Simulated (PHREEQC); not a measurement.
0.28 mol of Quartz (SiO2) reacts with 1 kg of water at 80 °C by the database's rate law, with 99 m² per mol, salt factor 1. Oxygen is held at 0.21 atm. No CO2 enters from the air. Nothing may precipitate in this run.

Base run: PHREEQC, ion-association model, phreeqc.dat. Each further column changes one thing. The table gives dissolved Si (mol/kgw).

| time (s) | base | surface area ten times larger | temperature from 80 to 95 °C |
|---|---|---|---|
| 6000 | 9.63e-7 | 9.55e-6 | 3.35e-6 |
| 15100 | 2.42e-6 | 2.37e-5 | 8.41e-6 |
| 23900 | 3.83e-6 | 3.70e-5 | 1.33e-5 |
| 60000 | 9.55e-6 | 8.78e-5 | 3.28e-5 |
| 151000 | 2.37e-5 | 0.000193 | 7.98e-5 |
| 239000 | 3.70e-5 | 0.000269 | 0.000122 |
| 600000 | 8.78e-5 | 0.000430 | 0.000268 |
| 1510000 | 0.000193 | 0.000501 | 0.000496 |
| 2390000 | 0.000269 | 0.000505 | 0.000605 |
| 6000000 | 0.000430 | 0.000505 | 0.000709 |

At this temperature some constants are extrapolated from 25 °C, and those without enthalpy data are left unchanged.
